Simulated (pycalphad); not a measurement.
All values are pycalphad results on the COST 507 light-alloy database (1999) (1 atm), not direct measurements. These are 1990s assessments: newer ones move some temperatures and phases. Phase fractions are per mole of atoms. Diffusion is slow at the low end, where real alloys seldom reach equilibrium.

Q: Give the equilibrium state of Hf-7.27B (at.%) at 900 K.

A: 
```
T = 900.00 K, P = 101325 Pa, N = 1 mol of atoms
G = -58265 J/mol, H = 4787 J/mol, S = 70.06 J/(mol K)  (SER reference)
chemical potentials (J/mol): Hf -49721, B -167252
phase             fraction      x(Hf)       x(B)
HCP_A3              0.8547     0.9999    7.6e-05
BM                  0.1453     0.5000     0.5000
```

Q: Give the equilibrium state of Hf-7.27B (at.%) at 2100 K.

A: BCC_A2, fraction 0.869, with 0.81 B at.%; BM, fraction 0.131, with 50.0 B at.%.

Database names, with the compositions (at.%) that they take in these runs: BM: Hf 50 B 50. BCC_A2 is bcc; HCP_A3 is hcp.
